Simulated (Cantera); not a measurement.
A Cantera script and what it prints.

```python
import numpy as np
import cantera as ct

gas_names = [...]  # 150 gases of nasa_gas.yaml made of C, H, N, O, S
cond_names = """
    C(gr) C6H6(L) C7H8(L) C8H18(L),n-octa H2O(s) H2O(L) H2SO4(L) S(cr1) S(cr2) S(L)
""".split()


# ... load() reads the species with a 1 bar reference pressure and builds the phases ...
atoms = {
    'C2H2': {'C': 2, 'H': 2},
    'O2': {'O': 2},
    'N2': {'N': 2},
    'H2S': {'H': 2, 'S': 1},
}
top_T = {'C(gr)': 4500}  # K; cautious upper limits of use, not melting points


# ... equilibrate(T, P, feed) seeds the gas with the atoms and calls Mixture.equilibrate('TP', solver="vcs", rtol=1e-11, max_steps=5000) ...
results = []
feed = {'C2H2': 1, 'O2': 0.083, 'N2': 27, 'H2S': 0.00021}  # mol
P = 110  # Pa
for T in [1698, 1773, 1848, 1923, 1998, 2073, 2148, 2223, 2298, 2373, 2448, 2523]:
    mix = equilibrate(T, P, feed)
    results.append((T, P, feed, dict(zip(mix.species_names, mix.species_moles))))
    x = sorted(zip(gas.X, gas.species_names), reverse=True)
    print(f"T = {T:g} K  P = {P:g} Pa  gas = {mix.phase_moles(0):.4g} mol")
    print("   x: " + "  ".join(f"{s} {v:.3e}" for v, s in x if v > 0.0001))
    print("   condensed (mol): " + ("  ".join(f"{mix.phase(i).name} {mix.phase_moles(i):.4g}"
          for i in range(1, mix.n_phases) if mix.phase_moles(i) > 1e-12) or "none"))
```

Result:

```
T = 1698 K  P = 110 Pa  gas = 28.18 mol
   x: N2 9.579e-01  H2 3.475e-02  CO 5.891e-03  H 8.127e-04  HCN 6.610e-04
   condensed (mol): C(gr) 1.814
T = 1773 K  P = 110 Pa  gas = 28.19 mol
   x: N2 9.573e-01  H2 3.418e-02  CO 5.889e-03  H 1.586e-03  HCN 9.717e-04
   condensed (mol): C(gr) 1.805
T = 1848 K  P = 110 Pa  gas = 28.21 mol
   x: N2 9.565e-01  H2 3.328e-02  CO 5.885e-03  H 2.916e-03  HCN 1.376e-03
   condensed (mol): C(gr) 1.793
T = 1923 K  P = 110 Pa  gas = 28.24 mol
   x: N2 9.552e-01  H2 3.189e-02  CO 5.879e-03  H 5.072e-03  HCN 1.877e-03
   condensed (mol): C(gr) 1.777
T = 1998 K  P = 110 Pa  gas = 28.28 mol
   x: N2 9.533e-01  H2 2.986e-02  H 8.357e-03  CO 5.869e-03  HCN 2.468e-03  HNC 1.397e-04
   condensed (mol): C(gr) 1.758
T = 2073 K  P = 110 Pa  gas = 28.35 mol
   x: N2 9.506e-01  H2 2.706e-02  H 1.304e-02  CO 5.855e-03  HCN 3.120e-03  HNC 2.015e-04
   condensed (mol): C(gr) 1.736
T = 2148 K  P = 110 Pa  gas = 28.44 mol
   x: N2 9.472e-01  H2 2.347e-02  H 1.925e-02  CO 5.837e-03  HCN 3.780e-03  HNC 2.757e-04
   condensed (mol): C(gr) 1.713
T = 2223 K  P = 110 Pa  gas = 28.55 mol
   x: N2 9.432e-01  H 2.678e-02  H2 1.922e-02  CO 5.814e-03  HCN 4.368e-03  HNC 3.570e-04  CN 2.260e-04
   condensed (mol): C(gr) 1.688
T = 2298 K  P = 110 Pa  gas = 28.68 mol
   x: N2 9.387e-01  H 3.501e-02  H2 1.469e-02  CO 5.789e-03  HCN 4.797e-03  CN 4.842e-04  HNC 4.359e-04
   condensed (mol): C(gr) 1.663
T = 2373 K  P = 110 Pa  gas = 28.8 mol
   x: N2 9.341e-01  H 4.298e-02  H2 1.042e-02  CO 5.763e-03  HCN 4.998e-03  CN 9.877e-04  HNC 5.016e-04
   condensed (mol): C(gr) 1.635
T = 2448 K  P = 110 Pa  gas = 28.92 mol
   x: N2 9.297e-01  H 4.976e-02  H2 6.874e-03  CO 5.739e-03  HCN 4.957e-03  CN 1.927e-03  HNC 5.460e-04  C3 1.977e-04
   condensed (mol): C(gr) 1.59
T = 2523 K  P = 110 Pa  gas = 29.04 mol
   x: N2 9.251e-01  H 5.486e-02  CO 5.716e-03  HCN 4.721e-03  H2 4.287e-03  CN 3.612e-03  C3 6.441e-04  HNC 5.675e-04  C 2.070e-04
   condensed (mol): C(gr) 1.499
```

Cantera equilibrium calculation (NASA polynomials, part measured and part estimated; ideal gas, pure solids and liquids).
